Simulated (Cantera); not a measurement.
**Dilute partial oxidation**

A perfectly stirred reactor is fed with C2H6 : O2 : N2 = 0.029 : 0.021 : 1 (molar parts), at 1.00 bar; it is held at 1125 K, and followed from long to short residence time.

Model: GRI-Mech 3.0 (53 species, 325 reactions), integrated in Cantera. GRI-Mech 3.0 stops at C3 and has no aromatics, soot or wall deposition, so with more carbon than oxygen in the feed, carbon stays in small species such as C2H2 where larger ones or solid carbon would form. The temperature is held fixed by assumption; the heat of reaction is taken as removed at once.

```tsv
τ (s)	x C2H6	x O2	x O	x HO2	x NO2	x C2H4
8.2	0.000349	0.000317	1.31e-9	1.44e-7	<1e-12	0.00485
2.7	0.000588	0.000560	3.57e-9	3.78e-7	<1e-12	0.00550
0.87	0.00105	0.00100	9.26e-9	1.03e-6	<1e-12	0.00655
0.28	0.00195	0.00181	2.17e-8	2.88e-6	2.19e-12	0.00803
0.092	0.00359	0.00325	4.38e-8	8.00e-6	5.52e-12	0.00968
0.030	0.00647	0.00583	7.63e-8	2.21e-5	1.14e-11	0.0108
0.0098	0.0120	0.0110	9.55e-8	6.09e-5	9.52e-12	0.0105
0.0032	0.0275	0.0200	5.77e-10	1.46e-5	<1e-12	0.000131
0.0010	0.0276	0.0200	2.29e-10	4.56e-6	<1e-12	1.59e-5
0.00034	0.0276	0.0200	1.03e-10	1.05e-6	<1e-12	2.61e-6
0.00011	0.0276	0.0200	3.75e-11	1.44e-7	<1e-12	3.21e-7
```
x: mole fraction; the columns are a selection and need not sum to one.
